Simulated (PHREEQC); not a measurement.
Part of a PHREEQC output (ion-association model, phreeqc.dat) (species under 1e-09 mol/kgw left out):

```
Initial solution 1.

-----------------------------Solution composition------------------------------

	Elements           Molality       Moles

	Cl                1.500e-03   1.500e-03
	Mg                1.000e-02   1.000e-02
	Na                1.500e-03   1.500e-03
	S(6)              2.800e-02   2.800e-02
	Zn                1.800e-02   1.800e-02

----------------------------Description of solution----------------------------

                                       pH  =   5.819      Charge balance
                                       pe  =   4.000
    Specific Conductance (µS/cm,  20°C)  = 2949
                        Density (g/cm³)  =   1.00237
                               Volume (L)  =   1.00182
                        Activity of water  =   0.999
                 Ionic strength (mol/kgw)  =   6.815e-02
                       Mass of water (kg)  =   1.000e+00
                 Total alkalinity (eq/kg)  =  -2.018e-17
                       Temperature (°C)  =  20.00
                  Electrical balance (eq)  =   1.044e-14
 Percent error, 100*(Cat-|An|)/(Cat+|An|)  =   0.00
                               Iterations  =   8
                                  Total H  = 1.110124e+02
                                  Total O  = 5.561822e+01

----------------------------Distribution of species----------------------------

                                               Log       Log       Log    mole V
   Species          Molality    Activity  Molality  Activity     Gamma  cm³/mol

   H+              1.800e-06   1.516e-06    -5.745    -5.819    -0.075      0.00
   OH-             5.701e-09   4.512e-09    -8.244    -8.346    -0.102     -4.05
   H2O             5.551e+01   9.992e-01     1.744    -0.000     0.000     18.05
Cl            1.500e-03
   Cl-             1.486e-03   1.181e-03    -2.828    -2.928    -0.100     18.11
   ZnCl+           1.423e-05   1.134e-05    -4.847    -4.945    -0.098    -19.26
   ZnOHCl          1.133e-07   1.151e-07    -6.946    -6.939     0.007     (0)
   ZnCl2           1.353e-08   1.375e-08    -7.869    -7.862     0.007    112.53
Mg            1.000e-02
   Mg+2            6.212e-03   2.804e-03    -2.207    -2.552    -0.346    -21.08
   MgSO4           3.788e-03   3.848e-03    -2.422    -2.415     0.007      5.63
   MgOH+           5.153e-09   4.239e-09    -8.288    -8.373    -0.085     (0)
Na            1.500e-03
   Na+             1.453e-03   1.175e-03    -2.838    -2.930    -0.092     -1.44
   NaSO4-          4.686e-05   3.806e-05    -4.329    -4.420    -0.090     15.89
S(6)          2.800e-02
   SO4-2           1.574e-02   6.675e-03    -1.803    -2.176    -0.373     14.62
   ZnSO4           6.614e-03   6.719e-03    -2.180    -2.173     0.007     22.58
   MgSO4           3.788e-03   3.848e-03    -2.422    -2.415     0.007      5.63
   Zn(SO4)2-2      9.039e-04   3.791e-04    -3.044    -3.421    -0.377    -16.25
   NaSO4-          4.686e-05   3.806e-05    -4.329    -4.420    -0.090     15.89
   HSO4-           1.099e-06   8.841e-07    -5.959    -6.053    -0.094     40.11
Zn            1.800e-02
   Zn+2            1.047e-02   4.465e-03    -1.980    -2.350    -0.370    -24.46
   ZnSO4           6.614e-03   6.719e-03    -2.180    -2.173     0.007     22.58
   Zn(SO4)2-2      9.039e-04   3.791e-04    -3.044    -3.421    -0.377    -16.25
   ZnCl+           1.423e-05   1.134e-05    -4.847    -4.945    -0.098    -19.26
   ZnOH+           2.727e-06   2.194e-06    -5.564    -5.659    -0.094     (0)
   ZnOHCl          1.133e-07   1.151e-07    -6.946    -6.939     0.007     (0)
   Zn(OH)2         2.404e-08   2.442e-08    -7.619    -7.612     0.007     (0)
   ZnCl2           1.353e-08   1.375e-08    -7.869    -7.862     0.007    112.53

------------------------------Saturation indices-------------------------------

  Phase               SI** log IAP   log K(293 K,   1 atm)

  H2(g)           -19.68    -22.77   -3.09  H2
  H2O(g)           -1.63     -0.00    1.63  H2O
  Halite           -7.42     -5.86    1.57  NaCl
  O2(g)           -45.63    -48.49   -2.85  O2
  Zn(OH)2(e)       -2.21      9.29   11.50  Zn(OH)2

**For a gas, SI = log10(fugacity). Fugacity = pressure * phi / 1 atm.
  For ideal gases, phi = 1.
```

Problem. What share of the Mg does its main species hold, and what mean charge does dissolved Mg carry?

Solution. Mg+2 holds 62 % of the Mg; over all its species the charge per Mg is 1.24.

Precipitation was switched off in this run. Rows of some solids may be left out of the saturation table. The pe isn't typed and stays at its default of 4, so the indices of metals, sulfur and redox gases mean little. The printed conductance leaves out ions that have no diffusion coefficient in the database.
